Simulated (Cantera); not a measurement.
A Cantera script and what it prints.

```python
import numpy as np
import cantera as ct

gas_names = [...]  # 151 gases of nasa_gas.yaml made of C, H, N, O, Si
cond_names = """
    C(gr) C6H6(L) C7H8(L) C8H18(L),n-octa H2O(s) H2O(L) Si(cr) Si(L) SiC(b) SiO2(Lqz) SiO2(hqz) SiO2(L)
    Si2N2O(s) Si3N4(a)
""".split()


# ... load() reads the species with a 1 bar reference pressure and builds the phases ...
atoms = {
    'Si3N4': {'Si': 3, 'N': 4},
    'O2': {'O': 2},
    'H2': {'H': 2},
    'CO2': {'C': 1, 'O': 2},
}
top_T = {'C(gr)': 4500, 'SiC(b)': 3050, 'Si2N2O(s)': 2100, 'Si3N4(a)': 2400}  # K; cautious upper limits of use, not melting points


# ... equilibrate(T, P, feed) seeds the gas with the atoms and calls Mixture.equilibrate('TP', solver="vcs", rtol=1e-11, max_steps=5000) ...
results = []
P = 13332.2  # Pa
for T in [1298, 1373, 1448, 1523, 1598, 1673, 1748, 1823, 1898, 1973, 2048]:
    for m in [0.037, 0.06, 0.097, 0.16, 0.26, 0.42, 0.68, 1.1, 1.8, 2.9]:
        feed = {'Si3N4': 1, 'O2': m, 'H2': 390, 'CO2': 0.032}  # mol
        mix = equilibrate(T, P, feed)
        results.append((T, P, feed, dict(zip(mix.species_names, mix.species_moles))))

for T, P, feed, n in results:
    print(f"{T:7g} {feed['O2']:10.4g}  " + (" + ".join(c for c in cond_names if n.get(c, 0) > 1e-12) or "gas only"))
```

It prints:

```
   1298      0.037  SiC(b) + Si2N2O(s) + Si3N4(a)
   1298       0.06  SiC(b) + Si2N2O(s) + Si3N4(a)
   1298      0.097  SiC(b) + Si2N2O(s) + Si3N4(a)
   1298       0.16  SiC(b) + Si2N2O(s) + Si3N4(a)
   1298       0.26  Si2N2O(s) + Si3N4(a)
   1298       0.42  Si2N2O(s) + Si3N4(a)
   1298       0.68  Si2N2O(s) + Si3N4(a)
   1298        1.1  SiO2(hqz) + Si2N2O(s)
   1298        1.8  SiO2(hqz) + Si2N2O(s)
   1298        2.9  SiO2(hqz) + Si2N2O(s)
   1373      0.037  SiC(b) + Si2N2O(s) + Si3N4(a)
   1373       0.06  SiC(b) + Si2N2O(s) + Si3N4(a)
   1373      0.097  SiC(b) + Si2N2O(s) + Si3N4(a)
   1373       0.16  SiC(b) + Si2N2O(s) + Si3N4(a)
   1373       0.26  SiC(b) + Si2N2O(s) + Si3N4(a)
   1373       0.42  SiC(b) + Si2N2O(s) + Si3N4(a)
   1373       0.68  SiC(b) + Si2N2O(s) + Si3N4(a)
   1373        1.1  SiO2(hqz) + Si2N2O(s)
   1373        1.8  SiO2(hqz) + Si2N2O(s)
   1373        2.9  SiO2(hqz) + Si2N2O(s)
   1448      0.037  SiC(b) + Si2N2O(s) + Si3N4(a)
   1448       0.06  SiC(b) + Si2N2O(s) + Si3N4(a)
   1448      0.097  SiC(b) + Si2N2O(s) + Si3N4(a)
   1448       0.16  SiC(b) + Si2N2O(s) + Si3N4(a)
   1448       0.26  SiC(b) + Si2N2O(s) + Si3N4(a)
   1448       0.42  SiC(b) + Si2N2O(s) + Si3N4(a)
   1448       0.68  SiC(b) + Si2N2O(s) + Si3N4(a)
   1448        1.1  SiO2(hqz) + Si2N2O(s)
   1448        1.8  SiO2(hqz) + Si2N2O(s)
   1448        2.9  SiO2(hqz) + Si2N2O(s)
   1523      0.037  Si(cr) + SiC(b) + Si2N2O(s) + Si3N4(a)
   1523       0.06  Si(cr) + SiC(b) + Si2N2O(s) + Si3N4(a)
   1523      0.097  Si(cr) + SiC(b) + Si2N2O(s) + Si3N4(a)
   1523       0.16  Si(cr) + SiC(b) + Si2N2O(s) + Si3N4(a)
   1523       0.26  SiC(b) + Si2N2O(s) + Si3N4(a)
   1523       0.42  SiC(b) + Si2N2O(s) + Si3N4(a)
   1523       0.68  SiC(b) + Si2N2O(s) + Si3N4(a)
   1523        1.1  SiO2(hqz) + Si2N2O(s)
   1523        1.8  SiO2(hqz) + Si2N2O(s)
   1523        2.9  SiO2(hqz) + Si2N2O(s)
   1598      0.037  Si(cr) + SiC(b) + Si2N2O(s) + Si3N4(a)
   1598       0.06  Si(cr) + SiC(b) + Si2N2O(s) + Si3N4(a)
   1598      0.097  Si(cr) + SiC(b) + Si2N2O(s) + Si3N4(a)
   1598       0.16  Si(cr) + SiC(b) + Si2N2O(s) + Si3N4(a)
   1598       0.26  Si(cr) + SiC(b) + Si2N2O(s) + Si3N4(a)
   1598       0.42  Si(cr) + SiC(b) + Si2N2O(s) + Si3N4(a)
   1598       0.68  Si(cr) + SiC(b) + Si2N2O(s)
   1598        1.1  SiO2(hqz) + Si2N2O(s)
   1598        1.8  SiO2(hqz) + Si2N2O(s)
   1598        2.9  SiO2(hqz)
   1673      0.037  Si(cr) + SiC(b)
   1673       0.06  Si(cr) + SiC(b) + Si2N2O(s)
   1673      0.097  Si(cr) + SiC(b) + Si2N2O(s)
   1673       0.16  Si(cr) + SiC(b) + Si2N2O(s)
   1673       0.26  Si(cr) + SiC(b) + Si2N2O(s)
   1673       0.42  Si(cr) + SiC(b) + Si2N2O(s)
   1673       0.68  Si(cr) + SiC(b) + Si2N2O(s)
   1673        1.1  Si2N2O(s)
   1673        1.8  SiO2(hqz)
   1673        2.9  SiO2(hqz)
   1748      0.037  Si(L) + SiC(b)
   1748       0.06  Si(L) + SiC(b)
   1748      0.097  Si(L) + SiC(b)
   1748       0.16  Si(L) + SiC(b)
   1748       0.26  Si(L)
   1748       0.42  Si(L)
   1748       0.68  Si(L)
   1748        1.1  Si(L)
   1748        1.8  SiO2(L)
   1748        2.9  SiO2(L)
   1823      0.037  Si(L) + SiC(b)
   1823       0.06  Si(L) + SiC(b)
   1823      0.097  Si(L)
   1823       0.16  Si(L)
   1823       0.26  Si(L)
   1823       0.42  Si(L)
   1823       0.68  Si(L)
   1823        1.1  Si(L)
   1823        1.8  gas only
   1823        2.9  SiO2(L)
   1898      0.037  Si(L)
   1898       0.06  Si(L)
   1898      0.097  Si(L)
   1898       0.16  Si(L)
   1898       0.26  Si(L)
   1898       0.42  Si(L)
   1898       0.68  Si(L)
   1898        1.1  Si(L)
   1898        1.8  gas only
   1898        2.9  gas only
   1973      0.037  Si(L)
   1973       0.06  Si(L)
   1973      0.097  Si(L)
   1973       0.16  Si(L)
   1973       0.26  Si(L)
   1973       0.42  Si(L)
   1973       0.68  Si(L)
   1973        1.1  Si(L)
   1973        1.8  gas only
   1973        2.9  gas only
   2048      0.037  Si(L)
   2048       0.06  Si(L)
   2048      0.097  Si(L)
   2048       0.16  Si(L)
   2048       0.26  Si(L)
   2048       0.42  Si(L)
   2048       0.68  Si(L)
   2048        1.1  Si(L)
   2048        1.8  gas only
   2048        2.9  gas only
```

Cantera equilibrium calculation (NASA polynomials, part measured and part estimated; ideal gas, pure solids and liquids). Mutual solubility and eutectic melting of coexisting phases are not modelled. The tables hold silica as quartz up to 1696 K and as liquid above; real silica turns to tridymite and cristobalite and melts near 1996 K.
